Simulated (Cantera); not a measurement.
A perfectly stirred reactor is fed with 2.29 % C2H4, 2.10 % O2, 95.6 % N2, at 1430 Torr; it is held at 1525 K, and followed from long to short residence time.

Model: GRI-Mech 3.0 (53 species, 325 reactions), integrated in Cantera. GRI-Mech 3.0 was tuned for natural gas; its chemistry of ethylene as a main component is partial and can be far from experiment. The temperature is held fixed by assumption; the heat of reaction is taken as removed at once.

Task: Predict: x(C2H4) at τ = 0.490 s; x(O2) at τ = 0.490 s; x(HCO) at τ = 0.490 s; x(H) at τ = 0.490 s; x(OH) at τ = 0.490 s; x(C2H4) at τ = 45.0 ms; x(O2) at τ = 45.0 ms; x(HCO) at τ = 45.0 ms; x(H) at τ = 45.0 ms; x(OH) at τ = 45.0 ms.

Result: 
- x(C2H4) at τ = 0.490 s: 0.000219
- x(O2) at τ = 0.490 s: 0.000292
- x(HCO) at τ = 0.490 s: 1.37e-9
- x(H) at τ = 0.490 s: 9.91e-6
- x(OH) at τ = 0.490 s: 2.70e-7
- x(C2H4) at τ = 45.0 ms: 0.000570
- x(O2) at τ = 45.0 ms: 0.000881
- x(HCO) at τ = 45.0 ms: 1.18e-8
- x(H) at τ = 45.0 ms: 2.96e-5
- x(OH) at τ = 45.0 ms: 1.06e-6
